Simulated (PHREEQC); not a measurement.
PHREEQC input (ion-association model, phreeqc.dat):

```
SOLUTION 1
  temp 25
  units mmol/kgw
  pH 7 charge
  Na 67.3
  C(4) 33.42
END
```

Output (species under 1e-10 mol/kgw left out):

```
Initial solution 1.

-----------------------------Solution composition------------------------------

	Elements           Molality       Moles

	C(4)              3.342e-02   3.342e-02
	Na                6.730e-02   6.730e-02

----------------------------Description of solution----------------------------

                                       pH  =  11.196      Charge balance
                                       pe  =   4.000
    Specific Conductance (µS/cm,  25°C)  = 5277
                        Density (g/cm³)  =   1.00075
                               Volume (L)  =   1.00283
                        Activity of water  =   0.998
                 Ionic strength (mol/kgw)  =   7.951e-02
                       Mass of water (kg)  =   1.000e+00
                 Total alkalinity (eq/kg)  =   6.730e-02
                       Total CO2 (mol/kg)  =   3.342e-02
                       Temperature (°C)  =  25.00
                  Electrical balance (eq)  =   1.252e-11
 Percent error, 100*(Cat-|An|)/(Cat+|An|)  =   0.00
                               Iterations  =   8
                                  Total H  = 1.110160e+02
                                  Total O  = 5.560851e+01

----------------------------Distribution of species----------------------------

                                               Log       Log       Log    mole V
   Species          Molality    Activity  Molality  Activity     Gamma  cm³/mol

   OH-             2.036e-03   1.586e-03    -2.691    -2.800    -0.109     -3.79
   H2O             5.551e+01   9.984e-01     1.744    -0.001     0.000     18.07
C(4)          3.342e-02
   CO3-2           2.204e-02   9.115e-03    -1.657    -2.040    -0.383     -4.29
   NaCO3-          9.803e-03   7.786e-03    -2.009    -2.109    -0.100     -0.42
   HCO3-           1.545e-03   1.239e-03    -2.811    -2.907    -0.096     25.10
   NaHCO3          3.138e-05   3.196e-05    -4.503    -4.495     0.008      1.80
   CO2             1.746e-08   1.778e-08    -7.758    -7.750     0.008     34.43
Na            6.730e-02
   Na+             5.747e-02   4.587e-02    -1.241    -1.338    -0.098     -1.14
   NaCO3-          9.803e-03   7.786e-03    -2.009    -2.109    -0.100     -0.42
   NaHCO3          3.138e-05   3.196e-05    -4.503    -4.495     0.008      1.80

------------------------------Saturation indices-------------------------------

  Phase               SI** log IAP   log K(298 K,   1 atm)

  CO2(g)           -6.28     -7.75   -1.47  CO2
  H2(g)           -30.44    -33.54   -3.10  H2
  H2O(g)           -1.50     -0.00    1.50  H2O
  O2(g)           -22.41    -25.30   -2.89  O2

**For a gas, SI = log10(fugacity). Fugacity = pressure * phi / 1 atm.
  For ideal gases, phi = 1.
```

No solid was allowed to form. Rows of some solids may be left out of the saturation table. The pe isn't typed and stays at its default of 4, so the indices of metals, sulfur and redox gases mean little.
